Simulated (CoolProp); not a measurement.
The fluid at 293.15 K and 0.0137 MPa is throttled through a valve to 0.00904 MPa with no heat exchange. The same conditions are run with several fluids, on thermodynamics alone (safety and materials aside).

Values from CoolProp's reference Helmholtz-energy equation of state of each fluid (n-perfluorohexane: Gao 2022; R115: Lemmon 2016; R142b: Lemmon 2006; R134a: Tillner-Roth 1994; R1234yf: Lemmon 2022).

```
fluid              final density (kg/m³)
-----------------  ---------------------
n-perfluorohexane                    ___
R115                               0.574
R142b                                ___
R134a                                ___
R1234yf                              ___
```

**Question.** Some entries are withheld; supply them.

**Answer.** 
- n-perfluorohexane, final density (kg/m³): 1.26
- R142b, final density (kg/m³): 0.374
- R134a, final density (kg/m³): 0.379
- R1234yf, final density (kg/m³): 0.424
